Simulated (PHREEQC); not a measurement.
Part of a PHREEQC output (ion-association model, wateq4f.dat) (species under 1e-09 mol/kgw left out):

```
Initial solution 1.

-----------------------------Solution composition------------------------------

	Elements           Molality       Moles

	Cl                1.400e-02   1.400e-02
	Mg                2.000e-01   2.000e-01
	S(6)              2.001e-01   2.001e-01
	Zn                1.100e-04   1.100e-04

----------------------------Description of solution----------------------------

                                       pH  =   2.432      Charge balance
                                       pe  =   4.000
                        Activity of water  =   0.995
                 Ionic strength (mol/kgw)  =   3.692e-01
                       Mass of water (kg)  =   1.000e+00
                 Total alkalinity (eq/kg)  =  -1.400e-02
                       Temperature (°C)  =  20.00
                  Electrical balance (eq)  =  -1.097e-09
 Percent error, 100*(Cat-|An|)/(Cat+|An|)  =  -0.00
                               Iterations  =  10
                                  Total H  = 1.110264e+02
                                  Total O  = 5.630666e+01

----------------------------Distribution of species----------------------------

                                               Log       Log       Log    mole V
   Species          Molality    Activity  Molality  Activity     Gamma  cm³/mol

   H+              4.763e-03   3.696e-03    -2.322    -2.432    -0.110      0.00
   H2O             5.551e+01   9.947e-01     1.744    -0.002     0.000     18.05
Cl            1.400e-02
   Cl-             1.400e-02   9.345e-03    -1.854    -2.029    -0.176     (0)
   ZnCl+           3.181e-07   2.146e-07    -6.497    -6.668    -0.171     (0)
   ZnCl2           1.889e-09   2.057e-09    -8.724    -8.687     0.037     (0)
Mg            2.000e-01
   MgSO4           1.066e-01   1.161e-01    -0.972    -0.935     0.037     (0)
   Mg+2            9.337e-02   2.867e-02    -1.030    -1.543    -0.513     (0)
S(6)          2.001e-01
   MgSO4           1.066e-01   1.161e-01    -0.972    -0.935     0.037     (0)
   SO4-2           8.415e-02   1.969e-02    -1.075    -1.706    -0.631     (0)
   HSO4-           9.237e-03   6.360e-03    -2.034    -2.197    -0.162     (0)
   ZnSO4           4.353e-05   4.739e-05    -4.361    -4.324     0.037     (0)
   Zn(SO4)2-2      2.739e-05   7.888e-06    -4.562    -5.103    -0.541     (0)
Zn            1.100e-04
   ZnSO4           4.353e-05   4.739e-05    -4.361    -4.324     0.037     (0)
   Zn+2            3.877e-05   1.068e-05    -4.412    -4.972    -0.560     (0)
   Zn(SO4)2-2      2.739e-05   7.888e-06    -4.562    -5.103    -0.541     (0)
   ZnCl+           3.181e-07   2.146e-07    -6.497    -6.668    -0.171     (0)
   ZnCl2           1.889e-09   2.057e-09    -8.724    -8.687     0.037     (0)

------------------------------Saturation indices-------------------------------

  Phase               SI** log IAP   log K(293 K,   1 atm)

  Bianchite        -4.93     -6.69   -1.76  ZnSO4:6H2O
  Brucite         -13.86      3.32   17.18  Mg(OH)2
  Epsomite         -1.09     -3.26   -2.18  MgSO4:7H2O
  Goslarite        -4.69     -6.69   -2.00  ZnSO4:7H2O
  H2(g)           -12.86    -15.99   -3.13  H2
  H2O(g)           -1.64     -0.00    1.64  H2O
  O2(g)           -59.19    -62.04   -2.85  O2
  Zincite(c)      -11.52     -0.11   11.41  ZnO
  Zincosite        -9.93     -6.68    3.25  ZnSO4
  Zn(OH)2-a       -12.56     -0.11   12.45  Zn(OH)2
  Zn(OH)2-b       -11.86     -0.11   11.75  Zn(OH)2
  Zn(OH)2-c       -12.31     -0.11   12.20  Zn(OH)2
  Zn(OH)2-e       -11.61     -0.11   11.50  Zn(OH)2
  Zn(OH)2-g       -11.82     -0.11   11.71  Zn(OH)2
  Zn2(OH)2SO4     -14.29     -6.79    7.50  Zn2(OH)2SO4
  Zn2(OH)3Cl      -19.88     -4.68   15.20  Zn2(OH)3Cl
  Zn3O(SO4)2      -33.26    -13.46   19.80  ZnO:2ZnSO4
  Zn4(OH)6SO4     -35.41     -7.01   28.40  Zn4(OH)6SO4
  Zn5(OH)8Cl2     -47.98     -9.48   38.50  Zn5(OH)8Cl2
  ZnCl2           -16.28     -9.03    7.25  ZnCl2
  ZnMetal         -39.19    -12.97   26.22  Zn
  ZnO(a)          -11.42     -0.11   11.31  ZnO
  ZnSO4:H2O        -6.24     -6.68   -0.44  ZnSO4:H2O

**For a gas, SI = log10(fugacity). Fugacity = pressure * phi / 1 atm.
  For ideal gases, phi = 1.
```

### Question
What share of the Mg does its main species hold, and what mean charge does dissolved Mg carry?

### Answer
MgSO4 holds 53 % of the Mg; over all its species the charge per Mg is 0.93.

Precipitation was switched off in this run. Rows of some solids may be left out of the saturation table. The pe isn't typed and stays at its default of 4, so the indices of metals, sulfur and redox gases mean little.
